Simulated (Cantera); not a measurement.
Feed: 1 mol C2H6, 0.0092 mol O2, 2.5 mol N2, held at 898.15 K and 75.0 Torr.

Cantera equilibrium calculation (NASA polynomials, part measured and part estimated; ideal gas, pure solids and liquids). Candidate condensed phases: C, C6H6, C7H8, C8H18, H2O; 136 gas species. Kinetics and transport are ignored.

Base state: H2 0.530, N2 0.457, CH4 0.00899, CO 0.00296, H2O 0.000396, NH3 3.21e-5 (mole fractions); condensed: C(graphite).

Question: What changes in the equilibrium state with this change: O2 from 0.0092 to 0.022 mol?

Answer: 
| species | before | after |
|---|---|---|
| H2 | 0.530 | 0.528 |
| N2 | 0.457 | 0.455 |
| CH4 | 0.00899 | 0.00890 |
| CO | 0.00296 | 0.00702 |
| CO2 | 5.13e-6 | 2.89e-5 |
| H2O | 0.000396 | 0.000934 |
| NH3 | 3.21e-5 | 3.18e-5 |
| C(graphite), mol | 1.93 | 1.91 |

Question: What changes in the equilibrium state with this change: temperature from 898.15 K to 750 K?

Answer: 
```csv
species,before,after
N2,0.457,0.483
H2,0.530,0.449
CH4,0.00899,0.0643
H2O,0.000396,0.00282
CO2,5.13e-6,2.65e-5
CO,0.00296,0.000690
"C(graphite), mol",1.93,1.66
```
